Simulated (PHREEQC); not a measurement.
Part of a PHREEQC output (ion-association model, phreeqc.dat) (species under 1e-09 mol/kgw left out):

```
Initial solution 1.

-----------------------------Solution composition------------------------------

	Elements           Molality       Moles

	Al                2.900e-01   2.900e-01
	N(5)              8.700e-01   8.700e-01
	S(6)              2.900e-03   2.900e-03

----------------------------Description of solution----------------------------

                                       pH  =   2.337      Charge balance
                                       pe  =   4.000
    Specific Conductance (µS/cm,  40°C)  = 59842
                        Density (g/cm³)  =   1.03714
                               Volume (L)  =   1.02403
                        Activity of water  =   0.980
                 Ionic strength (mol/kgw)  =   1.732e+00
                       Mass of water (kg)  =   1.000e+00
                 Total alkalinity (eq/kg)  =  -5.800e-03
                       Temperature (°C)  =  40.00
                  Electrical balance (eq)  =   7.337e-11
 Percent error, 100*(Cat-|An|)/(Cat+|An|)  =   0.00
                               Iterations  =  13
                                  Total H  = 1.110194e+02
                                  Total O  = 5.812839e+01

----------------------------Distribution of species----------------------------

                                               Log       Log       Log    mole V
   Species          Molality    Activity  Molality  Activity     Gamma  cm³/mol

   H+              6.353e-03   4.600e-03    -2.197    -2.337    -0.140      0.00
   H2O             5.551e+01   9.802e-01     1.744    -0.009     0.000     18.16
Al            2.900e-01
   Al+3            2.868e-01   1.570e-02    -0.542    -1.804    -1.262    -40.22
   AlSO4+          2.652e-03   1.551e-03    -2.576    -2.809    -0.233     (0)
   AlOH+2          5.693e-04   8.556e-05    -3.245    -4.068    -0.823    -26.78
   Al(SO4)2-       2.327e-06   1.361e-06    -5.633    -5.866    -0.233     (0)
   AlHSO4+2        9.399e-07   7.429e-07    -6.027    -6.129    -0.102     (0)
   Al(OH)2+        7.597e-07   4.730e-07    -6.119    -6.325    -0.206     (0)
N(5)          8.700e-01
   NO3-            8.700e-01   4.370e-01    -0.060    -0.359    -0.299     31.87
S(6)          2.900e-03
   AlSO4+          2.652e-03   1.551e-03    -2.576    -2.809    -0.233     (0)
   SO4-2           2.248e-04   2.596e-05    -3.648    -4.586    -0.937     21.35
   HSO4-           1.741e-05   1.641e-05    -4.759    -4.785    -0.026     42.19
   Al(SO4)2-       2.327e-06   1.361e-06    -5.633    -5.866    -0.233     (0)
   AlHSO4+2        9.399e-07   7.429e-07    -6.027    -6.129    -0.102     (0)

------------------------------Saturation indices-------------------------------

  Phase               SI** log IAP   log K(313 K,   1 atm)

  Al(OH)3(a)       -4.69      5.18    9.87  Al(OH)3
  Gibbsite         -2.13      5.18    7.31  Al(OH)3
  H2(g)           -12.76    -15.89   -3.13  H2
  H2O(g)           -1.15     -0.01    1.14  H2O
  O2(g)           -53.03    -56.02   -2.98  O2

**For a gas, SI = log10(fugacity). Fugacity = pressure * phi / 1 atm.
  For ideal gases, phi = 1.
```

**Question.** What share of the S does its main species hold, and what mean charge does dissolved S carry?

**Answer.** AlSO4+ holds 91 % of the S; over all its species the charge per S is 0.75.

No solid was allowed to form. The ionic strength is past about 0.7 mol/kgw, beyond the range of this activity model, so the values are rough. Constants without temperature data keep their 25 °C values here. Rows of some solids may be left out of the saturation table. The pe isn't typed and stays at its default of 4, so the indices of metals, sulfur and redox gases mean little. Solids whose constants lack an enthalpy keep their 25 °C log K in the table.
